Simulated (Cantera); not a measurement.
Charge: 1 mol CHF₃, 1.9 mol H₂, at 1250 °C and 0.000990 bar.

Equilibrium computed with Cantera from the NASA thermochemical tables; the gas is ideal and each condensed phase is pure. Candidate condensed phases: C, C₆H₆, C₇H₈, C₈H₁₈; 95 gas species. Kinetics and transport are ignored.

Base state: HF 0.769, H₂ 0.231, H 0.000353 (mole fractions); condensed: C(graphite).

Q: What changes in the equilibrium state with this change: CHF₃ replaced by C₂F₆?

A: 
| species | before | after |
|---|---|---|
| HF | 0.769 | 0.873 |
| CF₄ | <1e-9 | 0.126 |
| CF₂ | <1e-9 | 0.000677 |
| H₂ | 0.231 | 4.51e-9 |
| CF₃ | <1e-9 | 4.93e-5 |
| F | 3.82e-8 | 0.000310 |
| H | 0.000353 | 4.94e-8 |
| C(graphite), mol | 1.000 | 1.45 |
The feed counts by its element totals alone. Gases not in the tables: C₂F₆ and larger saturated fluorocarbons.

Q: What changes in the equilibrium state with this change: CHF₃ replaced by CH₃F?

A: 
```csv
species,before,after
H₂,0.231,0.743
HF,0.769,0.256
H,0.000353,0.000634
"C(graphite), mol",1.000,1.000
```
